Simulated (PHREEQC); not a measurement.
Predominance of As at 25 °C: total As 0.0001 mol/kgw, Cl 0.021, in an inert sodium salt; pH is set by adding NaOH or an inert acid, and the ionic strength runs from 0.064 to 0.21 mol/kgw over the map. No CO2 enters from the air. The second axis is pe, inside the stability field of water, with full redox equilibrium. The run lets Arsenolite, As_native precipitate or redissolve, and no other solid.  Each point names the form that holds most of the As.

Computed with PHREEQC (ion-association model, wateq4f.dat).

Q: At pe = 1, how does the predominant form change with pH (grid from 1 to 13, step 1)?

A: As_native (solid) at pH 1; H3AsO3 (aq) at pH 2 to 6; HAsO4-2 at pH 7 to 11; AsO4-3 at pH 12 to 13.

Q: At pe = -2, how does the predominant form change with pH (grid from 3 to 13, step 1)?

A: As_native (solid) at pH 3 to 4; H3AsO3 (aq) at pH 5 to 8; HAsO4-2 at pH 9 to 11; AsO4-3 at pH 12 to 13.

Phases and species missing from the database can't appear, and slow reactions may keep a real system off this map.  Bromine and chlorine redox is not in the database.
